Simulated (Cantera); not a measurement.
Input: 1 mol Si, 0.012 mol CO₂, 1 mol H₂, 0.34 mol H₂O.

These are equilibrium values from Cantera (NASA tables, ideal gas, pure condensed phases), not measurements of a reactor. Candidate condensed phases: C, C₆H₆, C₇H₈, C₈H₁₈, H₂O, Si, SiC, SiO₂; 123 gas species. Each liquid is taken as pure. Mutual solubility and eutectic melting of coexisting phases are not modelled. The tables hold silica as quartz up to 1696 K and as liquid above; real silica turns to tridymite and cristobalite and melts near 1996 K. Gases not in the tables: Si(OH)₄. Kinetics and transport are ignored.

**Question.** What condenses at these points (T in K, P in Pa): (1873, 3.6); (1873, 170000); (1998, 170000); (1948, 3.6); (2023, 3.6); (1898, 1000000); (1973, 0.10)?

**Answer.** 
| T (K) | P in Pa | condensed phases | Si condensed (%) |
|---|---|---|---|
| 1873 | 3.6 | Si | 4.3 |
| 1873 | 170000 | Si + SiO₂ | 92.1 |
| 1998 | 170000 | Si + SiO₂ | 68.9 |
| 1948 | 3.6 | gas only | 0.0 |
| 2023 | 3.6 | gas only | 0.0 |
| 1898 | 1000000 | Si + SiC + SiO₂ | 98.3 |
| 1973 | 0.10 | gas only | 0.0 |
